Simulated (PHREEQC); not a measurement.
PHREEQC input (ion-association model, phreeqc.dat):

```
SOLUTION 1
  temp 25
  units mmol/kgw
  pH 7 charge
  Cl 0.58
  Mg 0.29
END
USE solution 1
INCREMENTAL_REACTIONS true
KINETICS 1
  Pyrite
    -m0 0.082
    -parms 1.8 0.67 0.5 -0.11
  -steps 625000 625000 625000 625000 625000 625000 625000 625000 625000 625000 625000 625000 625000 625000 625000 625000
  -cvode true
EQUILIBRIUM_PHASES 1
  O2(g) -0.68 10
SELECTED_OUTPUT 1
  -reset false
  -pH true
  -pe true
  -ionic_strength true
  -water true
  -kinetic_reactants Pyrite
  -totals Cl Fe Mg S Fe(2) Fe(3) S(-2) S(6)
  -molalities H+ Mg+2 Fe+2 Cl- SO4-2 OH- O2 HSO4- S-2 HS-
    H2S MgOH+ MgSO4 FeOH+ Fe(OH)3- FeCl+ FeSO4 FeHSO4+ Fe(HS)2 Fe(HS)3-
    Fe+3 FeOH+2 Fe(OH)2+ Fe(OH)3 Fe(OH)4- Fe(OH)2 Fe2(OH)2+4 Fe3(OH)4+5 FeCl+2 FeCl2+
    FeCl3 FeSO4+ FeHSO4+2 Fe(SO4)2-
  -saturation_indices Pyrite Hematite
PRINT
  -reset false
END
```

Selected output (columns that matter, 16 of 16 rows; time (s) added in front):

```
time (s)	pH	mu	Cl	Fe	Mg	S	m_H+	m_Mg+2	m_Cl-	m_SO4-2	si_Pyrite	si_Hematite	k_Pyrite	dk_Pyrite
625000	2.977	0.0046709	0.00058001	0.00077585	0.00029	0.0015517	0.0011272	0.00025385	0.00057924	0.0010784	-224.22	12.963	0.081224	-0.00077584
1.25e+06	2.7957	0.0070248	0.00058001	0.0014711	0.00029001	0.0029422	0.0017321	0.00024077	0.00057862	0.0017339	-223.44	12.356	0.080529	-0.00069521
1.875e+06	2.6856	0.0089982	0.00058002	0.0021375	0.00029001	0.0042751	0.0022501	0.00023216	0.00057818	0.0022836	-223.01	11.916	0.079863	-0.00066642
2.5e+06	2.605	0.010789	0.00058002	0.0027841	0.00029001	0.0055683	0.0027258	0.00022568	0.00057782	0.0027781	-222.72	11.567	0.079216	-0.00064657
3.125e+06	2.5413	0.012465	0.00058002	0.0034152	0.00029001	0.0068304	0.0031735	0.0002205	0.00057753	0.0032356	-222.5	11.278	0.078585	-0.00063101
3.75e+06	2.4886	0.014061	0.00058003	0.0040333	0.00029001	0.0080666	0.0035993	0.00021621	0.00057727	0.0036652	-222.32	11.033	0.077967	-0.00061808
4.375e+06	2.4437	0.015593	0.00058003	0.0046403	0.00029001	0.0092806	0.0040072	0.00021257	0.00057705	0.0040723	-222.18	10.821	0.07736	-0.00060692
5e+06	2.4047	0.017074	0.00058003	0.0052374	0.00029002	0.010475	0.0043996	0.00020942	0.00057684	0.0044607	-222.05	10.634	0.076763	-0.00059703
5.625e+06	2.3702	0.018511	0.00058003	0.0058256	0.00029002	0.011651	0.0047784	0.00020667	0.00057665	0.0048327	-221.94	10.468	0.076175	-0.00058814
6.25e+06	2.3394	0.019909	0.00058004	0.0064057	0.00029002	0.012811	0.0051449	0.00020423	0.00057648	0.0051906	-221.85	10.318	0.075595	-0.00058003
6.875e+06	2.3116	0.021273	0.00058004	0.0069783	0.00029002	0.013957	0.0055003	0.00020205	0.00057631	0.0055358	-221.76	10.182	0.075022	-0.00057255
7.5e+06	2.2862	0.022607	0.00058004	0.0075439	0.00029002	0.015088	0.0058457	0.00020008	0.00057616	0.0058696	-221.68	10.058	0.074457	-0.00056557
8.125e+06	2.263	0.023913	0.00058005	0.0081031	0.00029002	0.016206	0.0061818	0.0001983	0.00057601	0.0061931	-221.61	9.9439	0.073898	-0.00055903
8.75e+06	2.2416	0.025193	0.00058005	0.008656	0.00029002	0.017312	0.0065093	0.00019667	0.00057587	0.0065072	-221.54	9.8384	0.073345	-0.00055286
9.375e+06	2.2217	0.026449	0.00058005	0.0092031	0.00029003	0.018406	0.0068288	0.00019517	0.00057573	0.0068126	-221.48	9.7403	0.072798	-0.00054701
1e+07	2.2031	0.027684	0.00058005	0.0097446	0.00029003	0.019489	0.0071408	0.0001938	0.0005756	0.00711	-221.43	9.6489	0.072256	-0.00054143
```

Along this series the solution becomes supersaturated in solids that the run did not let form, among them Hematite.
